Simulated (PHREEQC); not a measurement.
PHREEQC input (ion-association model, phreeqc.dat):

```
SOLUTION 1
  temp 20
  units mol/kgw
  pH 7 charge
  C(4) 0.113
  Na 0.248
  Cl 0.058
END
```

Output (species under 1e-08 mol/kgw left out):

```
Initial solution 1.

-----------------------------Solution composition------------------------------

	Elements           Molality       Moles

	C(4)              1.130e-01   1.130e-01
	Cl                5.800e-02   5.800e-02
	Na                2.480e-01   2.480e-01

----------------------------Description of solution----------------------------

                                       pH  =  10.054      Charge balance
                                       pe  =   4.000
    Specific Conductance (µS/cm,  20°C)  = 14950
                        Density (g/cm³)  =   1.01121
                               Volume (L)  =   1.00333
                        Activity of water  =   0.994
                 Ionic strength (mol/kgw)  =   2.509e-01
                       Mass of water (kg)  =   1.000e+00
                 Total alkalinity (eq/kg)  =   1.900e-01
                       Total CO2 (mol/kg)  =   1.130e-01
                       Temperature (°C)  =  20.00
                  Electrical balance (eq)  =  -4.694e-10
 Percent error, 100*(Cat-|An|)/(Cat+|An|)  =  -0.00
                               Iterations  =   8
                                  Total H  = 1.110486e+02
                                  Total O  = 5.584532e+01

----------------------------Distribution of species----------------------------

                                               Log       Log       Log    mole V
   Species          Molality    Activity  Molality  Activity     Gamma  cm³/mol

   OH-             1.115e-04   7.697e-05    -3.953    -4.114    -0.161     -3.63
   H2O             5.551e+01   9.935e-01     1.744    -0.003     0.000     18.05
C(4)          1.130e-01
   CO3-2           4.096e-02   1.189e-02    -1.388    -1.925    -0.537     -3.86
   NaCO3-          3.593e-02   2.659e-02    -1.445    -1.575    -0.131      0.03
   HCO3-           3.399e-02   2.495e-02    -1.469    -1.603    -0.134     25.31
   NaHCO3          2.115e-03   2.241e-03    -2.675    -2.650     0.025      1.80
   CO2             5.045e-06   5.345e-06    -5.297    -5.272     0.025     34.19
Cl            5.800e-02
   Cl-             5.800e-02   4.064e-02    -1.237    -1.391    -0.154     18.32
Na            2.480e-01
   Na+             2.100e-01   1.552e-01    -0.678    -0.809    -0.131     -1.13
   NaCO3-          3.593e-02   2.659e-02    -1.445    -1.575    -0.131      0.03
   NaHCO3          2.115e-03   2.241e-03    -2.675    -2.650     0.025      1.80

------------------------------Saturation indices-------------------------------

  Phase               SI** log IAP   log K(293 K,   1 atm)

  CO2(g)           -3.86     -5.27   -1.41  CO2
  H2(g)           -28.15    -31.24   -3.09  H2
  H2O(g)           -1.64     -0.00    1.63  H2O
  Halite           -3.77     -2.20    1.57  NaCl
  O2(g)           -28.70    -31.56   -2.85  O2

**For a gas, SI = log10(fugacity). Fugacity = pressure * phi / 1 atm.
  For ideal gases, phi = 1.
```

No solid was allowed to form. Rows of some solids may be left out of the saturation table. The pe isn't typed and stays at its default of 4, so the indices of metals, sulfur and redox gases mean little.
